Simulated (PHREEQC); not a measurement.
PHREEQC input (ion-association model, wateq4f.dat):

```
SOLUTION 1
  temp 32
  units mol/kgw
  pH 7 charge
  Na 0.0154
  Cl 0.02
  K 0.02
  C(4) 1 CO2(g) -3.5
END
```

Output (species under 1e-12 mol/kgw left out):

```
Initial solution 1.

-----------------------------Solution composition------------------------------

	Elements           Molality       Moles

	C(4)              1.302e-02   1.302e-02  Equilibrium with CO2(g)
	Cl                2.000e-02   2.000e-02
	K                 2.000e-02   2.000e-02
	Na                1.540e-02   1.540e-02

----------------------------Description of solution----------------------------

                                       pH  =   9.318      Charge balance
                                       pe  =   4.000
                        Activity of water  =   0.999
                 Ionic strength (mol/kgw)  =   3.691e-02
                       Mass of water (kg)  =   1.000e+00
                 Total alkalinity (eq/kg)  =   1.540e-02
                       Total CO2 (mol/kg)  =   1.302e-02
                       Temperature (°C)  =  32.00
                  Electrical balance (eq)  =  -2.694e-11
 Percent error, 100*(Cat-|An|)/(Cat+|An|)  =  -0.00
                               Iterations  =   9
                                  Total H  = 1.110231e+02
                                  Total O  = 5.554531e+01

----------------------------Distribution of species----------------------------

                                               Log       Log       Log    mole V
   Species          Molality    Activity  Molality  Activity     Gamma  cm³/mol

   OH-             4.178e-05   3.466e-05    -4.379    -4.460    -0.081     (0)
   H+              5.561e-10   4.808e-10    -9.255    -9.318    -0.063      0.00
   H2O             5.551e+01   9.988e-01     1.744    -0.001     0.000     18.11
C(4)          1.302e-02
   HCO3-           1.060e-02   8.942e-03    -1.975    -2.049    -0.074     (0)
   CO3-2           1.960e-03   9.919e-04    -2.708    -3.004    -0.296     (0)
   NaCO3-          3.877e-04   3.270e-04    -3.412    -3.485    -0.074     (0)
   NaHCO3          6.252e-05   6.305e-05    -4.204    -4.200     0.004     (0)
   CO2             8.923e-06   8.999e-06    -5.049    -5.046     0.004     (0)
Cl            2.000e-02
   Cl-             2.000e-02   1.661e-02    -1.699    -1.780    -0.081     (0)
K             2.000e-02
   K+              2.000e-02   1.661e-02    -1.699    -1.780    -0.081     (0)
Na            1.540e-02
   Na+             1.495e-02   1.254e-02    -1.825    -1.902    -0.076     (0)
   NaCO3-          3.877e-04   3.270e-04    -3.412    -3.485    -0.074     (0)
   NaHCO3          6.252e-05   6.305e-05    -4.204    -4.200     0.004     (0)

------------------------------Saturation indices-------------------------------

  Phase               SI** log IAP   log K(305 K,   1 atm)

  CO2(g)           -3.50     -5.05   -1.55  CO2
  H2(g)           -26.64    -29.82   -3.18  H2
  H2O(g)           -1.33     -0.00    1.33  H2O
  Halite           -5.28     -3.68    1.60  NaCl
  Nahcolite        -3.46     -3.95   -0.49  NaHCO3
  Natron           -5.77     -6.81   -1.05  Na2CO3:10H2O
  O2(g)           -27.60    -30.54   -2.94  O2
  Thermonatrite    -6.89     -6.81    0.08  Na2CO3:H2O
  Trona            -9.66    -10.76   -1.10  NaHCO3:Na2CO3:2H2O

**For a gas, SI = log10(fugacity). Fugacity = pressure * phi / 1 atm.
  For ideal gases, phi = 1.
```

No solid was allowed to form. Species that the database lacks are ignored. Rows of some solids may be left out of the saturation table. The pe isn't typed and stays at its default of 4, so the indices of metals, sulfur and redox gases mean little. Solids whose constants lack an enthalpy keep their 25 °C log K in the table.
